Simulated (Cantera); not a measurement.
Charge: 1 mol c-C4F8, held at 2123 K and 9.90 mbar.

Cantera equilibrium calculation (NASA polynomials, part measured and part estimated; ideal gas, pure solids and liquids). Candidate condensed phases: C; 13 gas species. The feed counts by its element totals alone. The tables' values for C2F4 are old estimates; treat these amounts as uncertain. Gases not in the tables: C2F6 and larger saturated fluorocarbons. Rates play no part.

Base state: CF4 0.651, CF2 0.236, F 0.0976, CF3 0.0146, CF 0.000801, C2F4 1.02e-5 (mole fractions); condensed: C(graphite).

Question: What changes in the equilibrium state with this change: c-C4F8 replaced by CHF3?

Answer: 
```
species             before     after
----------------  --------  --------
HF                       0     0.585
CF4                  0.651     0.204
CF2                  0.236     0.132
CF3                 0.0146   0.00610
F                   0.0976    0.0730
C2F4               1.02e-5   3.19e-6
CF                0.000801  0.000599
C(graphite), mol      1.76     0.415
```
Further candidate phases: C6H6, C7H8, C8H18.
